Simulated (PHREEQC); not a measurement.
Part of a PHREEQC output (ion-association model, wateq4f.dat) (species under 1e-09 mol/kgw left out):

```
Initial solution 1.

-----------------------------Solution composition------------------------------

	Elements           Molality       Moles

	As(3)             1.900e-03   1.900e-03
	Na                3.780e-02   3.780e-02
	S(-2)             2.800e-02   2.800e-02

----------------------------Description of solution----------------------------

                                       pH  =  11.783      Charge balance
                                       pe  =   4.000
                        Activity of water  =   0.999
                 Ionic strength (mol/kgw)  =   4.062e-02
                       Mass of water (kg)  =   1.000e+00
                 Total alkalinity (eq/kg)  =   3.780e-02
                       Temperature (°C)  =  25.00
                  Electrical balance (eq)  =  -1.031e-13
 Percent error, 100*(Cat-|An|)/(Cat+|An|)  =  -0.00
                               Iterations  =  12
                                  Total H  = 1.110465e+02
                                  Total O  = 5.551700e+01

----------------------------Distribution of species----------------------------

                                               Log       Log       Log    mole V
   Species          Molality    Activity  Molality  Activity     Gamma  cm³/mol

   OH-             7.351e-03   6.066e-03    -2.134    -2.217    -0.083     (0)
   H2O             5.551e+01   9.988e-01     1.744    -0.001     0.000     18.07
As(3)         1.900e-03
   AsS(OH)(HS)-    1.136e-03   9.509e-04    -2.945    -3.022    -0.077     (0)
   H2AsO3-         7.609e-04   6.339e-04    -3.119    -3.198    -0.079     (0)
   HAsO3-2         1.593e-06   7.673e-07    -5.798    -6.115    -0.317     (0)
   H3AsO3          1.462e-06   1.476e-06    -5.835    -5.831     0.004     (0)
Na            3.780e-02
   Na+             3.780e-02   3.157e-02    -1.423    -1.501    -0.078     (0)
S(-2)         2.800e-02
   HS-             2.291e-02   1.890e-02    -1.640    -1.723    -0.083     (0)
   S-2             2.821e-03   1.385e-03    -2.550    -2.859    -0.309     (0)
   AsS(OH)(HS)-    1.136e-03   9.509e-04    -2.945    -3.022    -0.077     (0)
   H2S             2.699e-07   2.724e-07    -6.569    -6.565     0.004     (0)

------------------------------Saturation indices-------------------------------

  Phase               SI** log IAP   log K(298 K,   1 atm)

  Arsenolite      -10.28    -11.66   -1.38  As2O3
  As2S3(am)        -7.28    -52.18  -44.90  As2S3
  As_native       -40.65    -53.18  -12.53  As
  Claudetite      -10.32    -11.66   -1.34  As2O3
  H2(g)           -31.57    -34.72   -3.15  H2
  H2O(g)           -1.51     -0.00    1.51  H2O
  H2S(g)           -5.57     -6.56   -1.00  H2S
  O2(g)           -20.06    -22.95   -2.89  O2
  Orpiment         -5.88    -52.18  -46.30  As2S3
  Realgar         -15.17    -35.12  -19.94  AsS
  Sulfur           20.17      5.14  -15.03  S

**For a gas, SI = log10(fugacity). Fugacity = pressure * phi / 1 atm.
  For ideal gases, phi = 1.
```

Task: What share of the As does its main species hold, and what mean charge does dissolved As carry?

Result: AsS(OH)(HS)- holds 60 % of the As; over all its species the charge per As is -1.00.

This is a speciation only: nothing precipitates in the calculation. With this much S-2 the pH rests on the database's HS-/S-2 constant; if that pK is higher, the solution is more alkaline. The database's pK near 12.9 for HS-/S-2 is now thought far too low, so its S-2 is overstated. The polysulfide entries of wateq4f.dat were taken out for this run. Rows of some solids may be left out of the saturation table. The pe isn't typed and stays at its default of 4, so the indices of metals, sulfur and redox gases mean little.
